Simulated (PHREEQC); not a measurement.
Part of a PHREEQC output (ion-association model, phreeqc.dat) (species under 1e-09 mol/kgw left out):

```
Initial solution 1.

-----------------------------Solution composition------------------------------

	Elements           Molality       Moles

	F                 3.680e-01   3.680e-01
	N(-3)             2.000e-02   2.000e-02
	Si                2.800e-02   2.800e-02

----------------------------Description of solution----------------------------

                                       pH  =   1.439      Charge balance
                                       pe  =   4.000
    Specific Conductance (µS/cm,  25°C)  = 14334
                        Density (g/cm³)  =   1.00139
                               Volume (L)  =   1.00698
                        Activity of water  =   0.995
                 Ionic strength (mol/kgw)  =   9.192e-02
                       Mass of water (kg)  =   1.000e+00
                 Total alkalinity (eq/kg)  =  -3.480e-01
                       Temperature (°C)  =  25.00
                  Electrical balance (eq)  =  -1.400e-11
 Percent error, 100*(Cat-|An|)/(Cat+|An|)  =  -0.00
                               Iterations  =  18
                                  Total H  = 1.113284e+02
                                  Total O  = 5.550622e+01

----------------------------Distribution of species----------------------------

                                               Log       Log       Log    mole V
   Species          Molality    Activity  Molality  Activity     Gamma  cm³/mol

   H+              4.392e-02   3.640e-02    -1.357    -1.439    -0.082      0.00
   H2O             5.551e+01   9.951e-01     1.744    -0.002     0.000     18.07
F             3.680e-01
   HF              1.888e-01   1.928e-01    -0.724    -0.715     0.009     12.50
   SiF6-2          2.800e-02   1.082e-02    -1.553    -1.966    -0.413     43.60
   F-              4.598e-03   3.531e-03    -2.337    -2.452    -0.115     -1.06
   HF2-            3.324e-03   2.612e-03    -2.478    -2.583    -0.105     22.32
N(-3)         2.000e-02
   NH4+            2.000e-02   1.504e-02    -1.699    -1.823    -0.124     18.16
Si            2.800e-02
   SiF6-2          2.800e-02   1.082e-02    -1.553    -1.966    -0.413     43.60

------------------------------Saturation indices-------------------------------

  Phase               SI** log IAP   log K(298 K,   1 atm)

  Chalcedony       -8.13    -11.68   -3.55  SiO2
  H2(g)           -10.93    -14.03   -3.10  H2
  H2O(g)           -1.50     -0.00    1.50  H2O
  NH3(g)          -11.42     -9.63    1.80  NH3
  O2(g)           -61.44    -64.33   -2.89  O2
  Quartz           -7.70    -11.68   -3.98  SiO2
  SiO2(a)          -8.97    -11.68   -2.71  SiO2

**For a gas, SI = log10(fugacity). Fugacity = pressure * phi / 1 atm.
  For ideal gases, phi = 1.
```

Task: What share of the F does its main species hold, and what mean charge does dissolved F carry?

Result: HF holds 51 % of the F; over all its species the charge per F is -0.17.

This is a speciation only: nothing precipitates in the calculation. Species that the database lacks are ignored. SiF6-2 is the database's only silicon fluoride. Rows of some solids may be left out of the saturation table. The pe isn't typed and stays at its default of 4, so the indices of metals, sulfur and redox gases mean little. The printed conductance leaves out ions that have no diffusion coefficient in the database.
